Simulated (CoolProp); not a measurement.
A single-stage vapour-compression cycle with 1-butene: evaporating at 269.15 K (dew point), condensing at 303.15 K (bubble point), superheat 10 K, subcooling 0 K, compressor efficiency 0.8, no pressure losses. Each further row changes one setting.

Values from CoolProp's reference Helmholtz-energy equation of state, Lemmon 2005. It is a short technical equation, of lower accuracy than the large ones.

```json
[
 {"case": "as stated", "cooling COP": "?", "pressure ratio": "3.11", "discharge temperature (K)": "322.0", "refrigerating effect (kJ/kg)": "328", "volumetric capacity (kJ/m³)": "915"},
 {"case": "evaporating temperature 274.15 K", "cooling COP": "6.79", "pressure ratio": "?", "discharge temperature (K)": "320.2", "refrigerating effect (kJ/kg)": "335", "volumetric capacity (kJ/m³)": "?"},
 {"case": "condensing temperature 298.15 K", "cooling COP": "6.68", "pressure ratio": "?", "discharge temperature (K)": "?", "refrigerating effect (kJ/kg)": "340", "volumetric capacity (kJ/m³)": "947"},
 {"case": "subcooling 5 K", "cooling COP": "5.78", "pressure ratio": "3.11", "discharge temperature (K)": "322.0", "refrigerating effect (kJ/kg)": "340", "volumetric capacity (kJ/m³)": "947"},
 {"case": "superheat 20 K", "cooling COP": "?", "pressure ratio": "3.11", "discharge temperature (K)": "332.2", "refrigerating effect (kJ/kg)": "?", "volumetric capacity (kJ/m³)": "919"},
 {"case": "compressor efficiency 0.7", "cooling COP": "4.88", "pressure ratio": "3.11", "discharge temperature (K)": "?", "refrigerating effect (kJ/kg)": "328", "volumetric capacity (kJ/m³)": "915"}
]
```

Question: Some entries are withheld; supply them.

Answer: 
- as stated, cooling COP: 5.58
- evaporating temperature 274.15 K, pressure ratio: 2.58
- evaporating temperature 274.15 K, volumetric capacity (kJ/m³): 1110
- condensing temperature 298.15 K, pressure ratio: 2.68
- condensing temperature 298.15 K, discharge temperature (K): 316.3
- superheat 20 K, cooling COP: 5.61
- superheat 20 K, refrigerating effect (kJ/kg): 344
- compressor efficiency 0.7, discharge temperature (K): 326.9
